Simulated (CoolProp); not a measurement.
A single-stage vapour-compression cycle with isopentane: evaporating at 297.15 K (dew point), condensing at 353.15 K (bubble point), superheat 2 K, subcooling 8 K, compressor efficiency 0.75, no pressure losses. Each further row changes one setting.

The numbers come from the reference Helmholtz-energy equation of state, Lemmon 2006 in CoolProp. It is a short technical equation, of lower accuracy than the large ones.

| case | cooling COP | pressure ratio | discharge temperature (K) | refrigerating effect (kJ/kg) | volumetric capacity (kJ/m³) |
|---|---|---|---|---|---|
| as stated | [?] | 5.16 | 353.1 | 234 | 626 |
| evaporating temperature 302.15 K | 3.68 | [?] | 353.1 | 242 | [?] |
| condensing temperature 348.15 K | 3.64 | [?] | 348.2 | 247 | 660 |
| subcooling 13 K | [?] | 5.16 | 353.1 | 247 | 660 |
| superheat 12 K | 3.28 | 5.16 | [?] | 251 | [?] |
| compressor efficiency 0.65 | 2.78 | 5.16 | 353.5 | 234 | 626 |

Some entries are withheld; supply them.


- as stated, cooling COP: 3.21
- evaporating temperature 302.15 K, pressure ratio: 4.34
- evaporating temperature 302.15 K, volumetric capacity (kJ/m³): 761
- condensing temperature 348.15 K, pressure ratio: 4.57
- subcooling 13 K, cooling COP: 3.38
- superheat 12 K, discharge temperature (K): 358.1
- superheat 12 K, volumetric capacity (kJ/m³): 647

The compression ends wet for: as stated; evaporating temperature 302.15 K; condensing temperature 348.15 K; subcooling 13 K.
